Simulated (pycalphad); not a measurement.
Effect of Mn content in Si-Mn

Source of the numbers: pycalphad with the COST 507 light-alloy database (1999); pressure 1 atm. The data set is of 1999 and partly superseded. Phase fractions are per mole of atoms.

| alloy | liquidus (K) | first solid | solidus (K) | phases at 925 K |
|---|---|---|---|---|
| Si-18.07Mn (wt.%) | [?] | [?] | [?] | [?] |
| Si-57.11Mn (wt.%) | 1483 | MNSI | 1423 | MN11SI19 0.71, MNSI 0.29 |
| Si-75.17Mn (wt.%) | 1552 | MN5SI3 | 1513 | MN5SI3 0.86, MNSI 0.14 |
| Si-89.29Mn (wt.%) | 1314 | β-Mn | 1309 | MN9SI2 0.80, MN3SI 0.20 |

### Question
Fill in the missing entries.

### Answer

- Si-18.07Mn (wt.%), liquidus (K): 1632
- Si-18.07Mn (wt.%), first solid: diamond (Si)
- Si-18.07Mn (wt.%), solidus (K): 1417
- Si-18.07Mn (wt.%), phases at 925 K: diamond (Si) 0.72, MN11SI19 0.28

Database names, with the compositions (at.%) that they take in these runs: MN11SI19: Si 63 Mn 37; MNSI: Si 50 Mn 50; MN5SI3: Mn 62 Si 38; MN9SI2: Mn 82 Si 18; MN3SI: Mn 75 Si 25.
